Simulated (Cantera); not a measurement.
A perfectly stirred reactor is fed with CH3OH : O2 : N2 : H2O = 1 : 1.25 : 4.7 : 0.61 (molar parts), at 1.00 atm; it is adiabatic with a 400 K inlet, and is followed from long to short residence time, starting on the burning branch (τ in s: 0.13, 0.045, 0.015, 0.0052, 0.0018, 0.0006, 0.0002, 6.9e-05, 2.3e-05, 7.9e-06).

Computed with Cantera and GRI-Mech 3.0 (53 species, 325 reactions). GRI-Mech 3.0 was tuned for natural gas; its chemistry of methanol as a main component is partial and can be far from experiment.

Task: Predict: blow-out, bracketed by the residence times tried; x(CH3OH) at τ = 0.130 s; x(O2) at τ = 0.130 s; x(H2O) at τ = 0.130 s; x(CH2CO) at τ = 0.130 s; x(H2O2) at τ = 0.130 s; x(CH3OH) at τ = 0.600 ms; x(O2) at τ = 0.600 ms; x(H2O) at τ = 0.600 ms; x(CH2CO) at τ = 0.600 ms; x(H2O2) at τ = 0.600 ms.

Result: 
| Item | Value |
|---|---|
| blow-out, bracketed by the residence times tried | burning at 0.200 ms, out at 69.0 µs |
| x(CH3OH) at τ = 0.130 s | 1.18e-6 |
| x(O2) at τ = 0.130 s | 0.000391 |
| x(H2O) at τ = 0.130 s | 0.287 |
| x(CH2CO) at τ = 0.130 s | 1.13e-9 |
| x(H2O2) at τ = 0.130 s | 3.08e-8 |
| x(CH3OH) at τ = 0.600 ms | 5.05e-5 |
| x(O2) at τ = 0.600 ms | 0.00792 |
| x(H2O) at τ = 0.600 ms | 0.268 |
| x(CH2CO) at τ = 0.600 ms | 4.69e-8 |
| x(H2O2) at τ = 0.600 ms | 3.94e-7 |
